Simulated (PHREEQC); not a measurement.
PHREEQC input (ion-association model, phreeqc.dat):

```
SOLUTION 1
  temp 20
  units mmol/kgw
  pH 7 charge
  Cl 9.362
  S(6) 0.18
  Cu(2) 0.18
  Mg 0.031
END
```

Output (species under 1e-10 mol/kgw left out):

```
Initial solution 1.

-----------------------------Solution composition------------------------------

	Elements           Molality       Moles

	Cl                9.362e-03   9.362e-03
	Cu(2)             1.800e-04   1.800e-04
	Mg                3.100e-05   3.100e-05
	S(6)              1.800e-04   1.800e-04

----------------------------Description of solution----------------------------

                                       pH  =   2.073      Charge balance
                                       pe  =   4.000
    Specific Conductance (µS/cm,  20°C)  = 3300
                        Density (g/cm³)  =   0.99841
                               Volume (L)  =   1.00197
                        Activity of water  =   1.000
                 Ionic strength (mol/kgw)  =   9.974e-03
                       Mass of water (kg)  =   1.000e+00
                 Total alkalinity (eq/kg)  =  -9.300e-03
                       Temperature (°C)  =  20.00
                  Electrical balance (eq)  =   1.540e-13
 Percent error, 100*(Cat-|An|)/(Cat+|An|)  =   0.00
                               Iterations  =  10
                                  Total H  = 1.110217e+02
                                  Total O  = 5.550694e+01

----------------------------Distribution of species----------------------------

                                               Log       Log       Log    mole V
   Species          Molality    Activity  Molality  Activity     Gamma  cm³/mol

   H+              9.237e-03   8.443e-03    -2.034    -2.073    -0.039      0.00
   H2O             5.551e+01   9.997e-01     1.744    -0.000     0.000     18.05
Cl            9.362e-03
   Cl-             9.360e-03   8.439e-03    -2.029    -2.074    -0.045     17.97
   CuCl+           2.339e-06   2.111e-06    -5.631    -5.676    -0.045      2.08
   CuCl2           9.032e-09   9.053e-09    -8.044    -8.043     0.001     24.79
Cu(2)         1.800e-04
   Cu+2            1.758e-04   1.192e-04    -3.755    -3.924    -0.169    -26.37
   CuCl+           2.339e-06   2.111e-06    -5.631    -5.676    -0.045      2.08
   CuSO4           1.805e-06   1.809e-06    -5.744    -5.743     0.001     12.42
   CuCl2           9.032e-09   9.053e-09    -8.044    -8.043     0.001     24.79
   CuOH+           1.564e-10   1.411e-10    -9.806    -9.850    -0.045     (0)
Mg            3.100e-05
   Mg+2            3.067e-05   2.077e-05    -4.513    -4.682    -0.169    -21.43
   MgSO4           3.282e-07   3.289e-07    -6.484    -6.483     0.001      5.63
S(6)          1.800e-04
   SO4-2           1.149e-04   7.700e-05    -3.939    -4.114    -0.174     14.04
   HSO4-           6.292e-05   5.680e-05    -4.201    -4.246    -0.044     39.97
   CuSO4           1.805e-06   1.809e-06    -5.744    -5.743     0.001     12.42
   MgSO4           3.282e-07   3.289e-07    -6.484    -6.483     0.001      5.63

------------------------------Saturation indices-------------------------------

  Phase               SI** log IAP   log K(293 K,   1 atm)

  H2(g)           -12.19    -15.27   -3.09  H2
  H2O(g)           -1.63     -0.00    1.63  H2O
  O2(g)           -60.62    -63.47   -2.85  O2

**For a gas, SI = log10(fugacity). Fugacity = pressure * phi / 1 atm.
  For ideal gases, phi = 1.
```

Precipitation was switched off in this run. Rows of some solids may be left out of the saturation table. The pe isn't typed and stays at its default of 4, so the indices of metals, sulfur and redox gases mean little.
